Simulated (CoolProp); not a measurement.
CHF3 (R23) at 396.57 K and 0.341 MPa flows at 20 m/s in a round tube of 2 mm bore and 15 µm roughness, fully developed (64/Re and Nu = 3.66 if laminar; Colebrook and Gnielinski if turbulent). Each further row changes one setting.

Computed with CoolProp (reference Helmholtz-energy equation of state, Penoncello 2003).

```tsv
case	Reynolds number	Darcy friction factor	pressure drop (Pa/m)	heat-transfer coefficient (W/(m² K))	mass flow (kg/h)
as stated	15100	0.0387	[?]	621	[?]
velocity 40 m/s	30200	0.0367	107000	[?]	[?]
diameter 4 mm	30200	[?]	11400	[?]	[?]
```

Task: Some entries are withheld; supply them.

Result: 
- as stated, pressure drop (Pa/m): 28300
- as stated, mass flow (kg/h): 1.65
- velocity 40 m/s, heat-transfer coefficient (W/(m² K)): 1220
- velocity 40 m/s, mass flow (kg/h): 3.31
- diameter 4 mm, Darcy friction factor: 0.0312
- diameter 4 mm, heat-transfer coefficient (W/(m² K)): 515
- diameter 4 mm, mass flow (kg/h): 6.61

Viscosity comes from a separate model (Shan 2000). Thermal conductivity comes from a separate model (Shan 2000).
